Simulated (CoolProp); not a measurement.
A single-stage vapour-compression cycle with the fluid: evaporating at 291.15 K (dew point), condensing at 340.15 K (bubble point), superheat 0 K, subcooling 2 K, compressor efficiency 0.85, no pressure losses. The same conditions are run with several fluids, on thermodynamics alone (safety and materials aside).

The numbers come from the reference Helmholtz-energy equation of state of each fluid (chloromethane (R40): Thol 2014; tetrahydrofuran: Fiedler 2023; CF3OCH3 (HFE-143m): Akasaka 2012; R1234ze(Z): Akasaka 2019; R407C: Lemmon 2003; R1234yf: Lemmon 2022) in CoolProp. Blends and air are pseudo-pure fits.

### Question
Rank chloromethane (R40), tetrahydrofuran, CF3OCH3 (HFE-143m), R1234ze(Z), R407C, R1234yf by cooling COP, highest first.

### Answer
tetrahydrofuran (4.49), chloromethane (R40) (4.18), R1234ze(Z) (4.09), CF3OCH3 (HFE-143m) (3.58), R1234yf (3.25), R407C (3.00)

```
fluid                pressure ratio  discharge temperature (K)  refrigerating effect (kJ/kg)  volumetric capacity (kJ/m³)
-------------------  --------------  -------------------------  ----------------------------  ---------------------------
chloromethane (R40)            3.56                      386.8                           303                         3270
tetrahydrofuran                6.65                      362.3                           367                          173
CF3OCH3 (HFE-143m)             3.60                      344.2                           111                         2470
R1234ze(Z)                     4.49                      344.6                           148                         1030
R407C                          3.88                      361.9                           113                         3990
R1234yf                        3.43                      341.1                          81.1                         2510
```
